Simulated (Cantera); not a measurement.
SiCl₄ + C₂H₄ + H₂ + C₂H₂ (silicon carbide growth)

Feed: 1 mol SiCl₄, a varied amount of C₂H₄, 2 mol H₂, 0.031 mol C₂H₂, held at 0.0980 bar.

Cantera equilibrium calculation (NASA polynomials, part measured and part estimated; ideal gas, pure solids and liquids). Candidate condensed phases: C, C₆H₆, C₇H₈, C₈H₁₈, Si, SiC; 109 gas species. The tables' values for SiCl₃ are old estimates. Kinetics and transport are ignored.

Map the stable condensed phases over T = 1102, 1202, 1302, 1402, 1502, 1602, 1702, 1802, 1902, 2002, 2102, 2202 °C and n(C₂H₄) in mol = 0.018, 0.03, 0.048, 0.079, 0.13, 0.21, 0.34, 0.55.


```
T in °C \ n(C₂H₄) in mol
         0.018  0.03 0.048 0.079  0.13  0.21  0.34  0.55
   2202      A     A     A     A     A     A     B     B
   2102      A     A     A     B     B     B     B     B
   2002      B     B     B     B     B     B     B     B
   1902      B     B     B     B     B     B     B     B
   1802      C     C     C     B     B     B     B     B
   1702      C     C     C     C     B     B     B     B
   1602      C     C     C     C     C     B     B     B
   1502      C     C     C     C     C     B     B     B
   1402      C     C     C     C     C     C     B     B
   1302      C     C     C     C     C     C     B     B
   1202      C     C     C     C     C     C     B     B
   1102      C     C     C     C     C     B     B     B
```
A: C; B: C + SiC; C: SiC.
